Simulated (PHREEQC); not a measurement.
PHREEQC input (ion-association model, phreeqc.dat):

```
SOLUTION 1
  temp 25
  units mol/kgw
  pH 7 charge
  Cl 0.024
  Cu(2) 0.012
  B 0.001647
  F 0.000188
  C(4) 1 CO2(g) -3.4
END
```

Output:

```
Initial solution 1.

-----------------------------Solution composition------------------------------

	Elements           Molality       Moles

	B                 1.647e-03   1.647e-03
	C(4)              1.364e-05   1.364e-05  Equilibrium with CO2(g)
	Cl                2.400e-02   2.400e-02
	Cu(2)             1.200e-02   1.200e-02
	F                 1.880e-04   1.880e-04

----------------------------Description of solution----------------------------

                                       pH  =   3.849      Charge balance
                                       pe  =   4.000
    Specific Conductance (µS/cm,  25°C)  = 2655
                        Density (g/cm³)  =   0.99857
                               Volume (L)  =   1.00316
                        Activity of water  =   0.999
                 Ionic strength (mol/kgw)  =   3.535e-02
                       Mass of water (kg)  =   1.000e+00
                 Total alkalinity (eq/kg)  =  -1.880e-04
                       Total CO2 (mol/kg)  =   1.364e-05
                       Temperature (°C)  =  25.00
                  Electrical balance (eq)  =  -8.832e-18
 Percent error, 100*(Cat-|An|)/(Cat+|An|)  =  -0.00
                               Iterations  =  16
                                  Total H  = 1.110176e+02
                                  Total O  = 5.551119e+01

----------------------------Distribution of species----------------------------

                                               Log       Log       Log    mole V
   Species          Molality    Activity  Molality  Activity     Gamma  cm³/mol

   H+              1.632e-04   1.416e-04    -3.787    -3.849    -0.062      0.00
   OH-             8.563e-11   7.142e-11   -10.067   -10.146    -0.079     -3.92
   H2O             5.551e+01   9.994e-01     1.744    -0.000     0.000     18.07
B             1.647e-03
   H3BO3           1.647e-03   1.660e-03    -2.783    -2.780     0.004     39.23
   BF2(OH)2-       1.766e-07   1.485e-07    -6.753    -6.828    -0.075     (0)
   BF(OH)3-        9.562e-08   8.040e-08    -7.019    -7.095    -0.075     (0)
   H2BO3-          8.022e-09   6.745e-09    -8.096    -8.171    -0.075     (0)
   BF3OH-          3.339e-09   2.808e-09    -8.476    -8.552    -0.075     (0)
   BF4-            2.345e-10   1.972e-10    -9.630    -9.705    -0.075     (0)
C(4)          1.364e-05
   CO2             1.344e-05   1.355e-05    -4.872    -4.868     0.004     34.43
   CuHCO3+         1.542e-07   1.297e-07    -6.812    -6.887    -0.075     (0)
   HCO3-           5.017e-08   4.251e-08    -7.300    -7.371    -0.072     24.91
   CuCO3           4.564e-10   4.601e-10    -9.341    -9.337     0.004     (0)
   (CO2)2          3.341e-12   3.368e-12   -11.476   -11.473     0.004     68.87
   CO3-2           2.730e-14   1.408e-14   -13.564   -13.852    -0.288     -4.67
   Cu(CO3)2-2      1.631e-20   8.153e-21   -19.787   -20.089    -0.301     (0)
Cl            2.400e-02
   Cl-             2.361e-02   1.974e-02    -1.627    -1.705    -0.078     18.22
   CuCl+           3.860e-04   3.234e-04    -3.413    -3.490    -0.077      0.79
   CuCl2           3.400e-06   3.428e-06    -5.469    -5.465     0.004     31.02
   CuCl3-          2.866e-10   2.401e-10    -9.543    -9.620    -0.077     (0)
   CuCl4-2         4.663e-14   2.375e-14   -13.331   -13.624    -0.293     (0)
Cu(2)         1.200e-02
   Cu+2            1.159e-02   6.086e-03    -1.936    -2.216    -0.280    -26.19
   CuCl+           3.860e-04   3.234e-04    -3.413    -3.490    -0.077      0.79
   CuF+            1.602e-05   1.347e-05    -4.795    -4.871    -0.075     (0)
   CuCl2           3.400e-06   3.428e-06    -5.469    -5.465     0.004     31.02
   CuOH+           5.126e-07   4.294e-07    -6.290    -6.367    -0.077     (0)
   Cu2(OH)2+2      1.615e-07   8.070e-08    -6.792    -7.093    -0.301     (0)
   CuHCO3+         1.542e-07   1.297e-07    -6.812    -6.887    -0.075     (0)
   Cu(OH)2         6.279e-09   6.331e-09    -8.202    -8.199     0.004     (0)
   CuCO3           4.564e-10   4.601e-10    -9.341    -9.337     0.004     (0)
   CuCl3-          2.866e-10   2.401e-10    -9.543    -9.620    -0.077     (0)
   CuCl4-2         4.663e-14   2.375e-14   -13.331   -13.624    -0.293     (0)
   Cu(OH)3-        3.201e-18   2.692e-18   -17.495   -17.570    -0.075     (0)
   Cu(CO3)2-2      1.631e-20   8.153e-21   -19.787   -20.089    -0.301     (0)
   Cu(OH)4-2       7.582e-27   3.789e-27   -26.120   -26.421    -0.301     (0)
F             1.880e-04
   F-              1.459e-04   1.216e-04    -3.836    -3.915    -0.079     -1.17
   HF              2.563e-05   2.584e-05    -4.591    -4.588     0.004     12.50
   CuF+            1.602e-05   1.347e-05    -4.795    -4.871    -0.075     (0)
   BF2(OH)2-       1.766e-07   1.485e-07    -6.753    -6.828    -0.075     (0)
   BF(OH)3-        9.562e-08   8.040e-08    -7.019    -7.095    -0.075     (0)
   HF2-            1.434e-08   1.206e-08    -7.843    -7.919    -0.075     22.21
   BF3OH-          3.339e-09   2.808e-09    -8.476    -8.552    -0.075     (0)
   BF4-            2.345e-10   1.972e-10    -9.630    -9.705    -0.075     (0)
H(0)          2.817e-19
   H2              1.409e-19   1.420e-19   -18.851   -18.848     0.004     28.61
O(0)          0.000e+00
   O2              0.000e+00   0.000e+00   -54.689   -54.685     0.004     30.40

------------------------------Saturation indices-------------------------------

  Phase               SI** log IAP   log K(298 K,   1 atm)

  CO2(g)           -3.40     -4.87   -1.47  CO2	 Pressure   0.0 atm, phi 1.000
  H2(g)           -15.75    -18.85   -3.10  H2
  H2O(g)           -1.50     -0.00    1.50  H2O
  O2(g)           -51.79    -54.69   -2.89  O2

**For a gas, SI = log10(fugacity). Fugacity = pressure * phi / 1 atm.
  For ideal gases, phi = 1.
```

No solid was allowed to form. Complexes and solids missing from the database can't appear. Real BF4- forms and hydrolyses slowly; the run takes it at equilibrium. Rows of some solids may be left out of the saturation table. The pe isn't typed and stays at its default of 4, so the indices of metals, sulfur and redox gases mean little.
